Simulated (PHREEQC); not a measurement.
Predominance of Cd at 25 °C: total Cd 0.005 mol/kgw, in an inert sodium salt; pH is set by adding NaOH or an inert acid, and the ionic strength runs from 0.035 to 0.57 mol/kgw over the map. No CO2 enters from the air. The second axis is log10 of total C(4) in mol/kgw; Cd is present as Cd, under 0.21 atm of O2. Solids allowed: Cd(OH)2, Otavite. Others were left out.  Each point names the form that holds most of the Cd.

Computed with PHREEQC (ion-association model, wateq4f.dat).

```
log total C(4) | pH from 4 to 13 in steps of 0.56
    -1 | bcccccccccccccaaa
 -1.33 | bcccccccccccccaaa
 -1.67 | bbccccccccccccaaa
    -2 | bbccccccccccccaaa
 -2.33 | bbcccccccccccaaaa
 -2.67 | bbbbbbbbcaaaaaaaa
    -3 | bbbbbbbbaaaaaaaaa
 -3.33 | bbbbbbbbaaaaaaaaa
 -3.67 | bbbbbbbbaaaaaaaaa
    -4 | bbbbbbbbaaaaaaaaa
 -4.33 | bbbbbbbbaaaaaaaaa
 -4.67 | bbbbbbbbaaaaaaaaa
    -5 | bbbbbbbbaaaaaaaaa
```

Key: a = Cd(OH)2 (solid), b = Cd+2, c = Otavite (solid).

Phases and species missing from the database can't appear, and slow reactions may keep a real system off this map.
